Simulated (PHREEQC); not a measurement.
Part of a PHREEQC output (ion-association model, wateq4f.dat) (species under 1e-09 mol/kgw left out):

```
Initial solution 1.

-----------------------------Solution composition------------------------------

	Elements           Molality       Moles

	Ca                6.800e-03   6.800e-03
	Cl                1.360e-02   1.360e-02
	Na                1.100e-02   1.100e-02
	S(6)              1.200e-02   1.200e-02
	Se(4)             5.500e-03   5.500e-03

----------------------------Description of solution----------------------------

                                       pH  =   2.043      Charge balance
                                       pe  =   4.000
                        Activity of water  =   0.999
                 Ionic strength (mol/kgw)  =   4.349e-02
                       Mass of water (kg)  =   1.000e+00
                 Total alkalinity (eq/kg)  =  -2.400e-02
                       Temperature (°C)  =  25.00
                  Electrical balance (eq)  =   9.062e-13
 Percent error, 100*(Cat-|An|)/(Cat+|An|)  =   0.00
                               Iterations  =   9
                                  Total H  = 1.110364e+02
                                  Total O  = 5.557072e+01

----------------------------Distribution of species----------------------------

                                               Log       Log       Log    mole V
   Species          Molality    Activity  Molality  Activity     Gamma  cm³/mol

   H+              1.054e-02   9.056e-03    -1.977    -2.043    -0.066      0.00
   H2O             5.551e+01   9.990e-01     1.744    -0.000     0.000     18.07
Ca            6.800e-03
   Ca+2            5.105e-03   2.502e-03    -2.292    -2.602    -0.310     (0)
   CaSO4           1.592e-03   1.608e-03    -2.798    -2.794     0.004     (0)
   CaHSO4+         1.029e-04   8.533e-05    -3.988    -4.069    -0.081     (0)
Cl            1.360e-02
   Cl-             1.360e-02   1.118e-02    -1.866    -1.952    -0.085     (0)
Na            1.100e-02
   Na+             1.083e-02   9.000e-03    -1.966    -2.046    -0.080     (0)
   NaSO4-          1.738e-04   1.453e-04    -3.760    -3.838    -0.078     (0)
S(6)          1.200e-02
   SO4-2           6.710e-03   3.222e-03    -2.173    -2.492    -0.319     (0)
   HSO4-           3.421e-03   2.837e-03    -2.466    -2.547    -0.081     (0)
   CaSO4           1.592e-03   1.608e-03    -2.798    -2.794     0.004     (0)
   NaSO4-          1.738e-04   1.453e-04    -3.760    -3.838    -0.078     (0)
   CaHSO4+         1.029e-04   8.533e-05    -3.988    -4.069    -0.081     (0)
Se(4)         5.500e-03
   H2SeO3          4.438e-03   4.483e-03    -2.353    -2.348     0.004     (0)
   HSeO3-          1.062e-03   8.803e-04    -2.974    -3.055    -0.081     (0)

------------------------------Saturation indices-------------------------------

  Phase               SI** log IAP   log K(298 K,   1 atm)

  CaSeO3           -6.51    -12.11   -5.60  CaSeO3
  Gypsum           -0.51     -5.09   -4.58  CaSO4:2H2O
  H2(g)           -12.09    -15.24   -3.15  H2
  H2O(g)           -1.51     -0.00    1.51  H2O
  Halite           -5.58     -4.00    1.58  NaCl
  Mirabilite       -5.47     -6.59   -1.11  Na2SO4:10H2O
  O2(g)           -59.02    -61.91   -2.89  O2
  Portlandite     -21.32      1.48   22.80  Ca(OH)2
  SeO2             -5.22    -13.60   -8.38  SeO2
  Thenardite       -6.40     -6.58   -0.18  Na2SO4

**For a gas, SI = log10(fugacity). Fugacity = pressure * phi / 1 atm.
  For ideal gases, phi = 1.
```

What share of the S does its main species hold, and what mean charge does dissolved S carry?

SO4-2 holds 56 % of the S; over all its species the charge per S is -1.41.

This is a speciation only: nothing precipitates in the calculation. Species that the database lacks are ignored. Rows of some solids may be left out of the saturation table. The pe isn't typed and stays at its default of 4, so the indices of metals, sulfur and redox gases mean little.
